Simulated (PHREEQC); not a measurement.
Make-up at 25 °C: 0.025 mol NH3 and 0.0089 mol NaAlO2 per kg of water. Closed to the air; pH follows from the charge balance.

The numbers come from PHREEQC with the ion-association model, phreeqc.dat.

Question: Give the saturation index SI = log(IAP/K) of Al(OH)3(a) (Al(OH)3), Gibbsite (Al(OH)3), before anything precipitates. Which could form?

Answer: Al(OH)3(a) -1.04; Gibbsite +1.65. Supersaturated: Gibbsite. (pH 10.81.)
